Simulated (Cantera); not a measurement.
Feed: 1 mol FeS₂, 0.055 mol H₂S, a varied amount of O₂, at 10000 Pa.

Equilibrium computed with Cantera from the NASA thermochemical tables; the gas is ideal and each condensed phase is pure. Candidate condensed phases: Fe, FeO, Fe(OH)₂, Fe(OH)₃, FeS, FeSO₄, FeS₂, Fe₂O₃, Fe₂(SO₄)₃, Fe₃O₄, H₂O, H₂SO₄, S; 22 gas species. Metal and sulfide melt together well below either melting point, which pure phases cannot show. Mutual solubility and eutectic melting of coexisting phases are not modelled. The tables' stoichiometric FeO is somewhat more stable than real wüstite, so its field is too wide. FeO, FeS: taken at fixed stoichiometry. The numbers say what is thermodynamically allowed, not how fast it happens.

Stable condensed phases, one row left out:

```
T in °C \ n(O₂) in mol
         0.47 0.64 0.89  1.2  1.7  2.3  3.2
   1075     A    A    B    B    B    C    D
   1050     A    A    E    E    E    E    D
   1025     A    A    E    E    E    E    D
    975     A    A    A    E    E    E    D
    950     A    A    A    E    E    E    D
    925     A    A    A    E    E    E    D
    900     A    A    A    E    E    E    D
    875     A    A    A    E    E    E    D
    850     A    A    A    E    E    E    D
    825     A    A    A    E    E    E    D
    800     A    A    A    E    E    E    D
    775     A    A    A    E    E    E    D
```

A: FeS; B: FeO + FeS; C: FeO + Fe₃O₄; D: Fe₂O₃; E: FeS + Fe₃O₄.

### Question
Give the row for 1000 °C.

### Answer
0.47: FeS; 0.64: FeS; 0.89: FeS + Fe₃O₄; 1.2: FeS + Fe₃O₄; 1.7: FeS + Fe₃O₄; 2.3: FeS + Fe₃O₄; 3.2: Fe₂O₃.
